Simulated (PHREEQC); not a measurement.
0.25 g of hydrous ferric oxide (600 m²/g; 0.2 weak and 0.005 strong sites per Fe, Dzombak-Morel constants, diffuse double layer) in 1 kg of water with 0.01 mol/kgw of an inert sodium salt and 0.044 mmol/kgw PbCl2 and 0.0018 mmol/kgw CuCl2, at 25 °C; the pH is set by adding NaOH or the inert anion's acid. Oxygen alone is held at its pressure in air (log pO2 = -0.68). The system is closed to CO2. Nothing may precipitate in this run.

Base run: PHREEQC, ion-association model, wateq4f.dat. Each further column changes one thing. The table gives Cu sorbed (%).

```tsv
pH	base	no electrostatic term (-no_edl)	background salt from 0.01 to 0.001 mol/kgw	oxide from 0.25 to 1.2 g/kgw	8.8e-05 mol/kgw ZnCl2 added
4	1.0	1.4	0.8	(withheld)	1.0
5	20.4	43.3	16.3	76.5	20.5
5.5	63.5	87.9	(withheld)	96.0	63.5
6.5	98.8	99.8	98.7	99.9	98.6
7	99.7	99.9	99.6	100.0	99.5
8	99.8	99.9	99.8	100.0	(withheld)
9	99.7	97.9	99.7	100.0	(withheld)
9.5	99.7	87.2	99.7	100.0	99.0
10.5	99.5	(withheld)	99.7	100.0	98.4
11	99.2	0.9	99.5	100.0	97.5
12	94.1	0.0	96.3	99.7	84.7
```

Problem. Some entries are withheld; supply them.

Solution. 
- 4, oxide from 0.25 to 1.2 g/kgw: 7.1
- 5.5, background salt from 0.01 to 0.001 mol/kgw: 58.2
- 8, 8.8e-05 mol/kgw ZnCl2 added: 99.3
- 9, 8.8e-05 mol/kgw ZnCl2 added: 99.1
- 10.5, no electrostatic term (-no_edl): 7.8

In at least one series the solution becomes supersaturated in solids that the run did not let form, among them Pb(OH)2. The database's constant for dissolved Cu(OH)2 is higher than later reviews accept.
